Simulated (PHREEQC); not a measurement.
Part of a PHREEQC output (ion-association model, phreeqc.dat) (species under 1e-09 mol/kgw left out):

```
Initial solution 1.

-----------------------------Solution composition------------------------------

	Elements           Molality       Moles

	Br                1.500e-02   1.500e-02
	Cl                3.880e-04   3.880e-04
	Fe(3)             7.200e-05   7.200e-05
	Mg                8.600e-05   8.600e-05

----------------------------Description of solution----------------------------

                                       pH  =   1.874      Charge balance
                                       pe  =   4.000
    Specific Conductance (µS/cm,  79°C)  = 14525
                        Density (g/cm³)  =   0.97325
                               Volume (L)  =   1.02875
                        Activity of water  =   0.999
                 Ionic strength (mol/kgw)  =   1.557e-02
                       Mass of water (kg)  =   1.000e+00
                 Total alkalinity (eq/kg)  =  -1.514e-02
                       Temperature (°C)  =  79.00
                  Electrical balance (eq)  =   7.290e-13
 Percent error, 100*(Cat-|An|)/(Cat+|An|)  =   0.00
                               Iterations  =  13
                                  Total H  = 1.110276e+02
                                  Total O  = 5.550628e+01

----------------------------Distribution of species----------------------------

                                               Log       Log       Log    mole V
   Species          Molality    Activity  Molality  Activity     Gamma  cm³/mol

   H+              1.506e-02   1.338e-02    -1.822    -1.874    -0.052      0.00
   H2O             5.551e+01   9.995e-01     1.744    -0.000     0.000     18.53
Br            1.500e-02
   Br-             1.500e-02   1.297e-02    -1.824    -1.887    -0.063     24.86
Cl            3.880e-04
   Cl-             3.877e-04   3.366e-04    -3.412    -3.473    -0.061     17.54
   FeCl+2          3.272e-07   1.905e-07    -6.485    -6.720    -0.235     (0)
Fe(3)         7.200e-05
   FeOH+2          5.378e-05   3.132e-05    -4.269    -4.504    -0.235     (0)
   Fe+3            1.280e-05   4.400e-06    -4.893    -5.357    -0.464     (0)
   Fe(OH)2+        5.013e-06   4.388e-06    -5.300    -5.358    -0.058     (0)
   FeCl+2          3.272e-07   1.905e-07    -6.485    -6.720    -0.235     (0)
   Fe2(OH)2+4      3.714e-08   3.991e-09    -7.430    -8.399    -0.969     (0)
Mg            8.600e-05
   Mg+2            8.600e-05   5.091e-05    -4.066    -4.293    -0.228    -23.63

------------------------------Saturation indices-------------------------------

  Phase               SI** log IAP   log K(352 K,   1 atm)

  Fe(OH)3(a)       -4.63      0.26    4.89  Fe(OH)3
  Goethite          2.89      0.26   -2.63  FeOOH
  H2(g)           -11.97    -15.09   -3.13  H2
  H2O(g)           -0.35     -0.00    0.35  H2O
  Hematite          8.00      0.53   -7.47  Fe2O3
  O2(g)           -44.33    -47.44   -3.10  O2

**For a gas, SI = log10(fugacity). Fugacity = pressure * phi / 1 atm.
  For ideal gases, phi = 1.
```

What share of the Fe does its main species hold, and what mean charge does dissolved Fe carry?

FeOH+2 holds 75 % of the Fe; over all its species the charge per Fe is 2.11.

No solid was allowed to form. The solution is supersaturated, for example in Hematite (slow to form), Goethite (slow to form), so a real one may precipitate; this is no full list. Species that the database lacks are ignored. Away from 25 °C the constants follow the database's enthalpies or fits; those with neither stay at their 25 °C values. Rows of some solids may be left out of the saturation table. The pe isn't typed and stays at its default of 4, so the indices of metals, sulfur and redox gases mean little. Solids whose constants lack an enthalpy keep their 25 °C log K in the table.
